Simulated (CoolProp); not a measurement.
The fluid at 298.15 K and 7.08 MPa (liquid) is heated at constant pressure to 323.8 K. The same conditions are run with several fluids, on thermodynamics alone (safety and materials aside).

Model: reference Helmholtz-energy equation of state of each fluid (octamethyltrisiloxane (MDM): Thol 2017; 1-butene: Lemmon 2005; R365MFC: Lemmon 2016; diethyl ether: Thol 2014; CF3OCH3 (HFE-143m): Akasaka 2012), in CoolProp.

**Question.** Rank octamethyltrisiloxane (MDM), 1-butene, R365MFC, diethyl ether, CF3OCH3 (HFE-143m) by heat (kJ/kg), highest first.

**Answer.** diethyl ether (60.3), 1-butene (59.4), octamethyltrisiloxane (MDM) (46.2), CF3OCH3 (HFE-143m) (37.3), R365MFC (35.5)

| fluid | final density (kg/m³) |
|---|---|
| octamethyltrisiloxane (MDM) | 801 |
| 1-butene | 570 |
| R365MFC | 1220 |
| diethyl ether | 689 |
| CF3OCH3 (HFE-143m) | 1050 |
